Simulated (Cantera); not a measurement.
Cantera with NASA thermochemical tables; ideal gases at 1 bar, condensed phases pure. Values are per mole of reaction as written; species without (g) are pure solids or liquids, kept so even where they would boil at 1 bar.

3 S + 4 O₃(g) + 6 Na = 3 Na₂SO₄

| T (K) | ΔH° (kJ) | ΔS° (J/K) | ΔG° (kJ) | log10 K |
|---|---|---|---|---|
| 623 | … | … | … | … |
| 648 | -4719.1 | -907.6 | -4131.0 | 332.99 |
| 673 | -4717.7 | -905.5 | -4108.4 | 318.86 |
| 698 | -4716.2 | -903.2 | -4085.7 | 305.75 |
| 723 | -4714.5 | -900.9 | -4063.2 | 293.55 |
| 748 | -4712.7 | -898.5 | -4040.7 | 282.17 |
| 773 | … | … | … | … |
| 798 | -4708.9 | -893.5 | -3995.9 | 261.55 |
| 823 | … | … | … | … |
| 848 | -4704.8 | -888.6 | -3951.3 | 243.39 |

**Question.** Fill in the missing entries.

**Answer.** 
- 623, ΔH° (kJ): -4720.3
- 623, ΔS° (J/K): -909.5
- 623, ΔG° (kJ): -4153.7
- 623, log10 K: 348.26
- 773, ΔH° (kJ): -4710.9
- 773, ΔS° (J/K): -896.0
- 773, ΔG° (kJ): -4018.3
- 773, log10 K: 271.52
- 823, ΔH° (kJ): -4706.9
- 823, ΔS° (J/K): -891.0
- 823, ΔG° (kJ): -3973.6
- 823, log10 K: 252.19
